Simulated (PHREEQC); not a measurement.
Predominance of Mn at 25 °C: total Mn 0.0007 mol/kgw, in an inert sodium salt; pH is set by adding NaOH or an inert acid, and the ionic strength runs from 0.0045 to 0.14 mol/kgw over the map. No CO2 enters from the air. The second axis is pe, inside the stability field of water, with full redox equilibrium. The run lets Pyrochroite, Pyrolusite, Manganite, Hausmannite, Bixbyite precipitate or redissolve, and no other solid.  Each point names the form that holds most of the Mn.

The numbers come from PHREEQC with the ion-association model, wateq4f.dat.

Which form predominates at each of these points? (1) pH 13, pe -8 (Eh -0.47 V); (2) pH 2, pe 13 (Eh 0.77 V); (3) pH 9, pe 10 (Eh 0.59 V).

(1) Pyrochroite (solid); (2) Mn+2; (3) Pyrolusite (solid).

Phases and species missing from the database can't appear, and slow reactions may keep a real system off this map.
